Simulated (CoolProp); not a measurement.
A single-stage vapour-compression cycle with the fluid: evaporating at 295.15 K (dew point), condensing at 329.15 K (bubble point), superheat 0 K, subcooling 2 K, compressor efficiency 0.75, no pressure losses. The same conditions are run with several fluids, on thermodynamics alone (safety and materials aside).

Computed with CoolProp (reference Helmholtz-energy equation of state of each fluid (R115: Lemmon 2016; CF3OCH3 (HFE-143m): Akasaka 2012; isohexane: Lemmon 2006; n-perfluorobutane: Gao 2022; R113: Marx 1992; R152A: Outcalt 1996)).

### Question
Rank R115, CF3OCH3 (HFE-143m), isohexane, n-perfluorobutane, R113, R152A by cooling COP, highest first.

### Answer
R113 (5.79), isohexane (5.74), R152A (5.52), CF3OCH3 (HFE-143m) (5.26), n-perfluorobutane (4.63), R115 (4.47)

```csv
fluid,pressure ratio,discharge temperature (K),refrigerating effect (kJ/kg),volumetric capacity (kJ/m³)
R115,2.27,329.5,58.6,3820
CF3OCH3 (HFE-143m),2.47,334.2,131,3300
isohexane,3.55,329.1,276,245
n-perfluorobutane,2.68,329.2,51.7,1340
R113,3.34,329.3,122,380
R152A,2.50,344.7,223,3770
```

The compression ends wet for: isohexane; n-perfluorobutane.
